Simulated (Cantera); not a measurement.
Cantera run, input and output.

```python
import numpy as np
import cantera as ct

gas = ct.Solution("gri30.yaml")
gas.TPX = 2175, 1500000, {'CH4': 1, 'CO2': 1, 'N2': 0.014}
reactor = ct.IdealGasConstPressureReactor(gas, energy="off", clone=False)
net = ct.ReactorNet([reactor])
net.rtol, net.atol = 1e-08, 1e-18
show = ['CH4', 'CO2', 'HCO', 'CH2', 'OH', 'CH2O', 'HO2']
times = np.geomspace(2e-05, 20, 14)

steps = ct.SolutionArray(gas, extra=["t"])
rows = []
print(f"{'t/s':>10s}{'T/K':>9s}{'P/Pa':>11s}" + "".join(f"{s:>11s}" for s in show))
for t in times:
    while net.time < t:
        t_next = net.step()
        steps.append(gas.state, t=t_next)
    rows.append([np.interp(t, steps.t, y) for y in (steps.T, steps.P, *steps(*show).X.T)])
    print(f"{t:10.3e}{rows[-1][0]:9.1f}{rows[-1][1]:11.4g}" + "".join(f"{x:11.3e}" for x in rows[-1][2:]))
rate = np.gradient(steps.T, steps.t)
print("integrator steps:", len(steps.t))
if steps.T.max() > steps.T[0] + 200:
    print(f"time of steepest temperature rise: {steps.t[rate.argmax()]:.4e} s")
gas.TPX = 2175, 1500000, {'CH4': 1, 'CO2': 1, 'N2': 0.014}
gas.equilibrate("TP")
print(f"equilibrium (TP): T = {gas.T:.1f} K  " + "  ".join(f"{s} {gas[s].X[0]:.3e}" for s in show))
```

It prints:

```
       t/s      T/K       P/Pa        CH4        CO2        HCO        CH2         OH       CH2O        HO2
 2.000e-05   2175.0    1.5e+06  8.946e-02  2.450e-01  1.014e-06  1.014e-05  4.136e-05  5.801e-05  1.586e-10
 5.789e-05   2175.0    1.5e+06  3.360e-02  1.125e-01  9.048e-07  8.611e-06  6.875e-05  3.050e-05  1.665e-10
 1.675e-04   2175.0    1.5e+06  1.829e-02  4.985e-02  1.012e-06  6.175e-06  6.635e-05  1.469e-05  1.114e-10
 4.849e-04   2175.0    1.5e+06  1.431e-02  3.074e-02  1.166e-06  3.248e-06  4.061e-05  5.963e-06  3.793e-11
 1.403e-03   2175.0    1.5e+06  9.633e-03  1.626e-02  1.353e-06  1.465e-06  2.086e-05  2.499e-06  9.494e-12
 4.062e-03   2175.0    1.5e+06  5.581e-03  7.351e-03  1.501e-06  6.321e-07  9.275e-06  1.611e-06  1.846e-12
 1.176e-02   2175.0    1.5e+06  3.006e-03  2.939e-03  1.585e-06  2.902e-07  3.685e-06  1.475e-06  2.907e-13
 3.403e-02   2175.0    1.5e+06  1.603e-03  1.087e-03  1.624e-06  1.454e-07  1.360e-06  1.476e-06  3.965e-14
 9.848e-02   2175.0    1.5e+06  8.567e-04  3.948e-04  1.638e-06  7.624e-08  4.940e-07  1.487e-06  5.232e-15
 2.850e-01   2175.0    1.5e+06  4.880e-04  1.654e-04  1.643e-06  4.321e-08  2.070e-07  1.492e-06  9.193e-16
 8.249e-01   2175.0    1.5e+06  3.786e-04  1.144e-04  1.645e-06  3.349e-08  1.432e-07  1.493e-06  4.400e-16
 2.388e+00   2175.0    1.5e+06  3.724e-04  1.125e-04  1.645e-06  3.294e-08  1.408e-07  1.493e-06  4.253e-16
 6.910e+00   2175.0    1.5e+06  3.696e-04  1.133e-04  1.645e-06  3.269e-08  1.418e-07  1.493e-06  4.317e-16
 2.000e+01   2175.0    1.5e+06  3.615e-04  1.158e-04  1.645e-06  3.198e-08  1.449e-07  1.493e-06  4.506e-16
integrator steps: 2321
equilibrium (TP): T = 2175.0 K  CH4 3.002e-04  CO2 1.491e-04  HCO 1.644e-06  CH2 2.656e-08  OH 1.866e-07  CH2O 1.492e-06  HO2 7.477e-16
```

Model: GRI-Mech 3.0 (53 species, 325 reactions), integrated in Cantera. The pressure lies above the range GRI-Mech 3.0 was tuned for (to about 10 atm).
